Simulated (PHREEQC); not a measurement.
0.2 mol of Celestite (SrSO4) is brought to equilibrium with 1 kg of water, at 85 °C and several pressures. Oxygen is held at 0.21 atm. No CO2 enters from the air. Only these solids could form: Celestite.

Base run: PHREEQC, ion-association model, phreeqc.dat. Each further column changes one thing. The table gives dissolved Sr (mol/kgw).

```
P (atm)      base  temperature from 85 to 80 °C
-------  --------  ----------------------------
1        0.000398                      0.000416
100      0.000436                      0.000455
200      0.000476                      0.000497
300      0.000519                      0.000542
500      0.000611                      0.000640
800      0.000770                      0.000809
1000     0.000891                      0.000939
```

Away from 25 °C the constants follow the database's enthalpies or fits; those with neither stay at their 25 °C values.
